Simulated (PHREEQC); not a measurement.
Part of a PHREEQC output (ion-association model with all activity coefficients set to 1, phreeqc.dat) (species under 1e-09 mol/kgw left out):

```
Initial solution 1.

-----------------------------Solution composition------------------------------

	Elements           Molality       Moles

	Cl                2.371e+00   2.371e+00
	Li                7.100e-02   7.100e-02
	Mg                7.900e-01   7.900e-01
	Mn(2)             3.600e-01   3.600e-01

----------------------------Description of solution----------------------------

                                       pH  =   5.744      Charge balance
                                       pe  =   4.000
    Specific Conductance (µS/cm,  25°C)  = 86964
                        Density (g/cm³)  =   1.08511
                               Volume (L)  =   1.03542
                        Activity of water  =   0.949
                 Ionic strength (mol/kgw)  =   2.662e+00
                       Mass of water (kg)  =   1.000e+00
                 Total alkalinity (eq/kg)  =   1.181e-14
                       Temperature (°C)  =  25.00
                  Electrical balance (eq)  =   1.459e-11
 Percent error, 100*(Cat-|An|)/(Cat+|An|)  =   0.00
                               Iterations  =   7
                                  Total H  = 1.110124e+02
                                  Total O  = 5.550622e+01

----------------------------Distribution of species----------------------------

                                               Log       Log       Log    mole V
   Species          Molality    Activity  Molality  Activity     Gamma  cm³/mol

   H+              1.804e-06   1.804e-06    -5.744    -5.744    -0.000      0.00
   OH-             5.324e-09   5.324e-09    -8.274    -8.274    -0.000      0.30
   H2O             5.551e+01   9.488e-01     1.744    -0.023     0.000     18.07
Cl            2.371e+00
   Cl-             1.790e+00   1.790e+00     0.253     0.253    -0.000     19.47
   MnCl+           1.563e-01   1.563e-01    -0.806    -0.806    -0.000     -2.70
   MnCl2           1.221e-01   1.221e-01    -0.913    -0.913     0.000     85.89
   MnCl3-          6.019e-02   6.019e-02    -1.220    -1.220    -0.000     51.58
Li            7.100e-02
   Li+             7.100e-02   7.100e-02    -1.149    -1.149    -0.000     -0.15
Mg            7.900e-01
   Mg+2            7.900e-01   7.900e-01    -0.102    -0.102    -0.000    -19.29
   MgOH+           1.509e-06   1.509e-06    -5.821    -5.821    -0.000     (0)
Mn(2)         3.600e-01
   MnCl+           1.563e-01   1.563e-01    -0.806    -0.806    -0.000     -2.70
   MnCl2           1.221e-01   1.221e-01    -0.913    -0.913     0.000     85.89
   MnCl3-          6.019e-02   6.019e-02    -1.220    -1.220    -0.000     51.58
   Mn+2            2.143e-02   2.143e-02    -1.669    -1.669    -0.000    -14.91
   MnOH+           2.898e-07   2.898e-07    -6.538    -6.538    -0.000     (0)

------------------------------Saturation indices-------------------------------

  Phase               SI** log IAP   log K(298 K,   1 atm)

  H2(g)           -19.54    -22.64   -3.10  H2
  H2O(g)           -1.53     -0.02    1.50  H2O
  Hausmannite     -12.18     48.85   61.03  Mn3O4
  Manganite        -5.82     19.52   25.34  MnOOH
  O2(g)           -44.26    -47.15   -2.89  O2
  Pyrochroite      -5.43      9.77   15.20  Mn(OH)2
  Pyrolusite      -12.14     29.24   41.38  MnO2:H2O

**For a gas, SI = log10(fugacity). Fugacity = pressure * phi / 1 atm.
  For ideal gases, phi = 1.
```

Problem. What share of the Cl does its main species hold, and what mean charge does dissolved Cl carry?

Solution. Cl- holds 75 % of the Cl; over all its species the charge per Cl is -0.71.

No solid was allowed to form. Caution: at this ionic strength the ion-association model is outside its range; a Pitzer model would be the better tool where its parameters exist. Rows of some solids may be left out of the saturation table. The pe isn't typed and stays at its default of 4, so the indices of metals, sulfur and redox gases mean little. The printed conductance leaves out ions that have no diffusion coefficient in the database.
